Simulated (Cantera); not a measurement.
Adiabatic ignition

An adiabatic, constant-pressure homogeneous reactor starts with C2H4 : O2 : N2 = 1 : 3.61 : 13.6 (molar parts), equivalence ratio 0.83, at 1575 K and 760 Torr.

Computed with Cantera and GRI-Mech 3.0 (53 species, 325 reactions). GRI-Mech 3.0 was tuned for natural gas; its chemistry of ethylene as a main component is partial and can be far from experiment.

```csv
t (s),T (K),x C2H4,x O2,x CO,x CH2CO,x CO2,x O
2.00e-6,1575,0.0549,0.198,2.37e-8,2.18e-8,1.91e-12,5.97e-9
8.29e-6,1575,0.0549,0.198,2.74e-6,2.51e-6,8.41e-10,3.47e-7
3.44e-5,2399,<1e-12,0.0599,0.0692,4.23e-9,0.0330,0.0216
0.000143,2620,<1e-12,0.0506,0.0496,<1e-12,0.0543,0.0172
0.000591,2782,<1e-12,0.0463,0.0424,<1e-12,0.0629,0.0112
0.00245,2777,<1e-12,0.0426,0.0422,<1e-12,0.0632,0.0102
0.0102,2775,<1e-12,0.0417,0.0422,<1e-12,0.0632,0.0100
0.0421,2775,<1e-12,0.0417,0.0422,<1e-12,0.0632,0.0100
0.175,2775,<1e-12,0.0417,0.0422,<1e-12,0.0632,0.0100
0.724,2775,<1e-12,0.0417,0.0422,<1e-12,0.0632,0.0100
3.00,2775,<1e-12,0.0417,0.0422,<1e-12,0.0632,0.0100
```
x: mole fraction; the columns are a selection and need not sum to one.

time of steepest temperature rise: 27.0 µs
temperature at 3.00 s: 2775 K
equilibrium temperature: 2775 K
x(C2H4) at 3.00 s: <1e-12 (gas-phase equilibrium <1e-12)
x(O2) at 3.00 s: 0.0417 (gas-phase equilibrium 0.0417)
x(CO) at 3.00 s: 0.0422 (gas-phase equilibrium 0.0422)
